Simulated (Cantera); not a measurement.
What does this Cantera script print?

```python
import numpy as np
import cantera as ct

gas_names = """
    O2 H2O
""".split()
cond_names = """
    Cu(cr) CuO(s) CuO2H2(s) Cu2O(s)
""".split()


# ... load() reads the species with a 1 bar reference pressure and builds the phases ...
species = {s.name: s for s in load("nasa_gas.yaml", gas_names) + load("nasa_condensed.yaml", cond_names)}
T = 1275
g = {n: (s.thermo.h(T) - T * s.thermo.s(T)) / (ct.gas_constant * T * np.log(10)) for n, s in species.items()}
valid = cond_names  # the entries whose range holds T


def stable(la, lb):
    # potentials (over RT ln 10) of the two non-metals from log10 p(O2) and log10 p(H2O) in bar
    mu = {}
    mu["O"] = (g["O2"] + la) / 2
    mu["H"] = (g["H2O"] + lb - 1 * mu["O"]) / 2
    cost = {}
    for n in valid:
        c = species[n].composition
        cost[n] = (g[n] - sum(c.get(e, 0) * m for e, m in mu.items())) / c["Cu"]
    return min(cost, key=cost.get)


results = []
for lb in [0, -2, -4, -6, -8, -10, -12, -14, -16, -18, -20]:
    row = [stable(la, lb) for la in [-17, -15.7, -14.4, -13.1, -11.8, -10.5, -9.2, -7.8, -6.5, -5.2, -3.9, -2.6, -1.3, 0]]
    results.append(row)
    print(f"{lb:6.1f}  " + " ".join(f"{valid.index(n):x}" for n in row))
print("key: " + ", ".join(f"{i:x} {n}" for i, n in enumerate(valid)))
```

It prints:

```
   0.0  0 0 0 0 0 0 0 0 0 3 3 3 3 1
  -2.0  0 0 0 0 0 0 0 0 0 3 3 3 3 1
  -4.0  0 0 0 0 0 0 0 0 0 3 3 3 3 1
  -6.0  0 0 0 0 0 0 0 0 0 3 3 3 3 1
  -8.0  0 0 0 0 0 0 0 0 0 3 3 3 3 1
 -10.0  0 0 0 0 0 0 0 0 0 3 3 3 3 1
 -12.0  0 0 0 0 0 0 0 0 0 3 3 3 3 1
 -14.0  0 0 0 0 0 0 0 0 0 3 3 3 3 1
 -16.0  0 0 0 0 0 0 0 0 0 3 3 3 3 1
 -18.0  0 0 0 0 0 0 0 0 0 3 3 3 3 1
 -20.0  0 0 0 0 0 0 0 0 0 3 3 3 3 1
key: 0 Cu(cr), 1 CuO(s), 2 CuO2H2(s), 3 Cu2O(s)
```

Source: NASA polynomial tables (part measured, part estimated), evaluated in Cantera. Part of the grid cannot be reached: there another gas would pass 10 bar, or a non-metal would condense.
